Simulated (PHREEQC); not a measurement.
Part of a PHREEQC output (ion-association model, phreeqc.dat) (species under 1e-09 mol/kgw left out):

```
Initial solution 1.

-----------------------------Solution composition------------------------------

	Elements           Molality       Moles

	Al                4.500e-05   4.500e-05
	C(4)              1.300e-03   1.300e-03
	Na                4.345e-03   4.345e-03

----------------------------Description of solution----------------------------

                                       pH  =  11.383      Charge balance
                                       pe  =   4.000
    Specific Conductance (µS/cm,  20°C)  = 615
                        Density (g/cm³)  =   0.99843
                               Volume (L)  =   1.00178
                        Activity of water  =   1.000
                 Ionic strength (mol/kgw)  =   5.449e-03
                       Mass of water (kg)  =   1.000e+00
                 Total alkalinity (eq/kg)  =   4.480e-03
                       Total CO2 (mol/kg)  =   1.300e-03
                       Temperature (°C)  =  20.00
                  Electrical balance (eq)  =  -5.547e-16
 Percent error, 100*(Cat-|An|)/(Cat+|An|)  =  -0.00
                               Iterations  =  11
                                  Total H  = 1.110145e+02
                                  Total O  = 5.551209e+01

----------------------------Distribution of species----------------------------

                                               Log       Log       Log    mole V
   Species          Molality    Activity  Molality  Activity     Gamma  cm³/mol

   OH-             1.791e-03   1.654e-03    -2.747    -2.781    -0.034     -4.29
   H2O             5.551e+01   9.999e-01     1.744    -0.000     0.000     18.05
Al            4.500e-05
   Al(OH)4-        4.500e-05   4.164e-05    -4.347    -4.380    -0.034     (0)
C(4)          1.300e-03
   CO3-2           1.157e-03   8.533e-04    -2.937    -3.069    -0.132     -5.58
   HCO3-           9.046e-05   8.383e-05    -4.044    -4.077    -0.033     24.33
   NaCO3-          5.282e-05   4.884e-05    -4.277    -4.311    -0.034     -1.48
   NaHCO3          1.925e-07   1.928e-07    -6.716    -6.715     0.001      1.80
Na            4.345e-03
   Na+             4.292e-03   3.973e-03    -2.367    -2.401    -0.034     -1.70
   NaCO3-          5.282e-05   4.884e-05    -4.277    -4.311    -0.034     -1.48
   NaHCO3          1.925e-07   1.928e-07    -6.716    -6.715     0.001      1.80

------------------------------Saturation indices-------------------------------

  Phase               SI** log IAP   log K(293 K,   1 atm)

  Al(OH)3(a)       -3.70      7.43   11.13  Al(OH)3
  CO2(g)           -7.67     -9.08   -1.41  CO2
  Gibbsite         -0.96      7.43    8.40  Al(OH)3
  H2(g)           -30.81    -33.89   -3.09  H2
  H2O(g)           -1.63     -0.00    1.63  H2O
  O2(g)           -23.38    -26.23   -2.85  O2

**For a gas, SI = log10(fugacity). Fugacity = pressure * phi / 1 atm.
  For ideal gases, phi = 1.
```

Problem. What share of the Na does its main species hold, and what mean charge does dissolved Na carry?

Solution. Na+ holds 99 % of the Na; over all its species the charge per Na is 0.98.

This is a speciation only: nothing precipitates in the calculation. Species that the database lacks are ignored. Rows of some solids may be left out of the saturation table. The pe isn't typed and stays at its default of 4, so the indices of metals, sulfur and redox gases mean little.
